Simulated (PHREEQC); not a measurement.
Arsenic or selenium liquor (model solution)

A solution holds 22 mmol/kgw Na2HAsO4, 33 mmol/kgw H3PO4 and 0.43 mmol/kgw FeCl3, at 25 °C. Closed to the air; pH follows from the charge balance.

Model: ion-association model, wateq4f.dat, run in PHREEQC.

**Question.** Give the saturation index SI = log(IAP/K) of Fe(OH)3(a) (Fe(OH)3), Hematite (Fe2O3), Goethite (FeOOH), Scorodite (FeAsO4:2H2O), before anything precipitates. Which could form?

**Answer.** Fe(OH)3(a) -3.89; Hematite +6.01; Goethite +2.00; Scorodite -2.22. Supersaturated: Hematite, Goethite. (pH 2.83.)

The database's scorodite may be far more soluble than the real mineral, and it has no iron arsenate complexes; the constant wasn't checked at its source. H3PO4, which wateq4f.dat lacks, is added to it with the constant of phreeqc.dat.
